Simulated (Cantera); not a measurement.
## Dilute partial oxidation

An isothermal, constant-pressure homogeneous reactor starts with 1.08 % C2H6, 0.404 % O2, 98.5 % N2, at 1400 K and 10.0 bar.

Detailed kinetics in Cantera: GRI-Mech 3.0 (53 species, 325 reactions). GRI-Mech 3.0 stops at C3 and has no aromatics, soot or wall deposition, so with more carbon than oxygen in the feed, carbon stays in small species such as C2H2 where larger ones or solid carbon would form.

```tsv
t (s)	x C2H6	x O2	x HCN	x OH	x NO
5.00e-6	0.0108	0.00404	<1e-12	1.30e-8	<1e-12
1.60e-5	0.0107	0.00403	4.23e-12	1.24e-7	1.56e-12
5.13e-5	0.00961	0.00394	1.50e-10	3.22e-7	5.94e-11
0.000164	0.00597	0.00349	1.15e-9	5.19e-7	4.47e-10
0.000527	0.000757	0.00155	1.60e-8	3.50e-7	4.25e-9
0.00169	7.16e-5	0.000409	3.30e-8	3.36e-8	4.64e-9
0.00541	1.85e-5	0.000123	3.71e-8	6.27e-9	3.43e-9
0.0173	5.98e-6	3.43e-5	3.80e-8	1.91e-9	2.73e-9
0.0555	2.39e-6	6.59e-6	3.82e-8	9.11e-10	2.14e-9
0.178	1.78e-6	2.04e-7	3.83e-8	7.38e-10	1.26e-9
0.570	1.78e-6	6.22e-12	3.84e-8	7.19e-10	2.59e-10
1.82	1.85e-6	<1e-12	3.85e-8	6.85e-10	3.23e-12
5.85	1.98e-6	<1e-12	3.88e-8	6.26e-10	1.75e-12
18.7	2.08e-6	<1e-12	3.97e-8	5.46e-10	1.67e-12
60.0	2.11e-6	<1e-12	4.22e-8	3.99e-10	1.15e-12
```
x: mole fraction; the columns are a selection and need not sum to one.

Equilibrium at this temperature and pressure: C2H6 4.06e-7, O2 <1e-12, HCN 0.0100, OH <1e-12, NO <1e-12 (gas phase only).
